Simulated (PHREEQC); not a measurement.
PHREEQC input (ion-association model, wateq4f.dat):

```
SOLUTION_MASTER_SPECIES
  Tma  Tma+  0  Tma  74.145  # tetramethylammonium, taken as a free cation
SOLUTION_SPECIES
  Tma+ = Tma+
    -log_k 0
    -gamma 4.0 0
SOLUTION 1
  temp 25
  units mol/kgw
  pH 7 charge
  Tma 0.099058
  B 0.0018
  Cl 5.8e-05
END
```

Output (species under 1e-10 mol/kgw left out):

```
Initial solution 1.

-----------------------------Solution composition------------------------------

	Elements           Molality       Moles

	B                 1.800e-03   1.800e-03
	Cl                5.800e-05   5.800e-05
	Tma               9.906e-02   9.906e-02

----------------------------Description of solution----------------------------

                                       pH  =  12.871      Charge balance
                                       pe  =   4.000
                        Activity of water  =   0.997
                 Ionic strength (mol/kgw)  =   9.906e-02
                       Mass of water (kg)  =   1.000e+00
                 Total alkalinity (eq/kg)  =   9.900e-02
                       Temperature (°C)  =  25.00
                  Electrical balance (eq)  =  -5.746e-10
 Percent error, 100*(Cat-|An|)/(Cat+|An|)  =  -0.00
                               Iterations  =   9
                                  Total H  = 1.111132e+02
                                  Total O  = 5.560882e+01

----------------------------Distribution of species----------------------------

                                               Log       Log       Log    mole V
   Species          Molality    Activity  Molality  Activity     Gamma  cm³/mol

   OH-             9.720e-02   7.410e-02    -1.012    -1.130    -0.118     (0)
   H2O             5.551e+01   9.966e-01     1.744    -0.001     0.000     18.07
B             1.800e-03
   H2BO3-          1.800e-03   1.342e-03    -2.745    -2.872    -0.128     (0)
   H3BO3           3.069e-07   3.139e-07    -6.513    -6.503     0.010     (0)
Cl            5.800e-05
   Cl-             5.800e-05   4.437e-05    -4.237    -4.353    -0.116     (0)
Tma           9.906e-02
   Tma+            9.906e-02   7.627e-02    -1.004    -1.118    -0.114     (0)

------------------------------Saturation indices-------------------------------

  Phase               SI** log IAP   log K(298 K,   1 atm)

  H2(g)           -33.74    -36.89   -3.15  H2
  H2O(g)           -1.51     -0.00    1.51  H2O
  O2(g)           -15.71    -18.60   -2.89  O2

**For a gas, SI = log10(fugacity). Fugacity = pressure * phi / 1 atm.
  For ideal gases, phi = 1.
```

This is a speciation only: nothing precipitates in the calculation. (CH3)4N+ isn't in the database: it is added as a free cation with an ion size of 4 Å. Rows of some solids may be left out of the saturation table. The pe isn't typed and stays at its default of 4, so the indices of metals, sulfur and redox gases mean little.
